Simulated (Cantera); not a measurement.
A Cantera script and what it prints.

```python
import numpy as np
import cantera as ct

gas_names = """
    BCL3 H2 CL
""".split()
cond_names = """
    NH4CL(a) NH4CL(b) BN(s)
""".split()


# ... load() reads the species with a 1 bar reference pressure and builds the phases ...
species = {s.name: s for s in load("nasa_gas.yaml", gas_names) + load("nasa_condensed.yaml", cond_names)}
# Each term lists the table entries of one substance; the one whose range holds T is used.
reactions = {
    'NH4Cl + BCl3(g) = 2 H2(g) + 4 Cl(g) + BN':
        [(-1, ['NH4CL(a)', 'NH4CL(b)']), (-1, ['BCL3']), (2, ['H2']), (4, ['CL']), (1, ['BN(s)'])],
}


def pick(names, T):
    return next(species[n] for n in names if species[n].thermo.min_temp <= T <= species[n].thermo.max_temp)


results = []
for label, terms in reactions.items():
    print(label)
    print("     T/K   dH/kJ  dS/(J/K)   dG/kJ   log10 K")
    for T in [475, 500, 525, 550, 575, 600, 625, 650, 675, 700, 725]:
        used = [(nu, pick(names, T)) for nu, names in terms]
        dH = sum(nu * s.thermo.h(T) for nu, s in used) / 1e6
        dS = sum(nu * s.thermo.s(T) for nu, s in used) / 1e3
        dG = dH - T * dS / 1e3
        logK = -dG * 1e6 / (ct.gas_constant * T * np.log(10))
        results.append((label, T, dH, dS, dG, logK, [s.name for _, s in used]))
        print(f"{T:8g} {dH:8.1f} {dS:8.1f} {dG:8.1f} {logK:8.2f}")
```

It prints:

```
NH4Cl + BCl3(g) = 2 H2(g) + 4 Cl(g) + BN
     T/K   dH/kJ  dS/(J/K)   dG/kJ   log10 K
     475    949.1    546.7    689.4   -75.82
     500    949.6    547.7    675.8   -70.60
     525    950.0    548.5    662.1   -65.87
     550    950.4    549.2    648.3   -61.57
     575    950.7    549.7    634.6   -57.65
     600    950.9    550.1    620.9   -54.05
     625    951.1    550.4    607.1   -50.74
     650    951.2    550.6    593.3   -47.68
     675    951.2    550.6    579.6   -44.85
     700    951.2    550.6    565.8   -42.22
     725    951.2    550.5    552.0   -39.77
```

Standard-state values (1 bar) from the NASA 1993 polynomials, evaluated with Cantera. Condensed species are held in their standard states even where they would react or evaporate.
